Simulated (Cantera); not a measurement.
Charge: 1 mol Si2H6, 0.91 mol NO.

Method: chemical equilibrium by Gibbs-energy minimisation in Cantera with the NASA 1993 tables (ideal gas, pure condensed phases). Candidate condensed phases: H2O, Si, SiO2, Si2N2O, Si3N4; 35 gas species. The feed counts by its element totals alone. Mutual solubility and eutectic melting of coexisting phases are not modelled. The tables hold silica as quartz up to 1696 K and as liquid above; real silica turns to tridymite and cristobalite and melts near 1996 K. Kinetics and transport are ignored.

### Question
What condenses at these points (T in °C, P in Pa): (1302, 5); (1002, 3700); (1202, 26); (702, 100000); (802, 26); (502, 3700)?

### Answer
```json
[
 {"T (°C)": "1302", "P in Pa": "5", "condensed phases": "Si", "Si condensed (%)": "54.2"},
 {"T (°C)": "1002", "P in Pa": "3700", "condensed phases": "Si + SiO2 + Si2N2O", "Si condensed (%)": "100.0"},
 {"T (°C)": "1202", "P in Pa": "26", "condensed phases": "Si + Si2N2O", "Si condensed (%)": "77.0"},
 {"T (°C)": "702", "P in Pa": "100000", "condensed phases": "Si + SiO2 + Si2N2O", "Si condensed (%)": "100.0"},
 {"T (°C)": "802", "P in Pa": "26", "condensed phases": "Si + SiO2 + Si2N2O", "Si condensed (%)": "100.0"},
 {"T (°C)": "502", "P in Pa": "3700", "condensed phases": "Si + SiO2 + Si2N2O", "Si condensed (%)": "100.0"}
]
```
